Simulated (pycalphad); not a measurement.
All values are pycalphad results on the COST 507 light-alloy database (1999) (1 atm), not direct measurements. The database dates from 1999; later assessments differ in places, in temperatures and in the compounds included. Phase fractions are per mole of atoms.

Question: Give the equilibrium state of Mg-6.01Si-2.18Cu (at.%) at 1000 K.

Answer: liquid, fraction 0.927, with 3.9 Si, 2.4 Cu at.%; MG2SI, fraction 0.073, with 33.3 Si, no Cu at.%.

Question: Give the equilibrium state of Mg-6.01Si-2.18Cu (at.%) at 550 K.

Answer: 
```
T = 550.00 K, P = 101325 Pa, N = 1 mol of atoms
G = -23914 J/mol, H = 1949 J/mol, S = 47.02 J/(mol K)  (SER reference)
chemical potentials (J/mol): Mg -20161, Si -72514, Cu -47966
phase             fraction      x(Mg)      x(Si)      x(Cu)
HCP_A3              0.7543     1.0000   2.07e-09   2.15e-05
MG2SI               0.1803     0.6667     0.3333       none
CUMG2               0.0654     0.6667       none     0.3333
```

Database names, with the compositions (at.%) that they take in these runs: MG2SI: Mg 67 Si 33; CUMG2: Mg 67 Cu 33. HCP_A3 is hcp. An entry "none" or "no" means that the model of the phase leaves that element out.
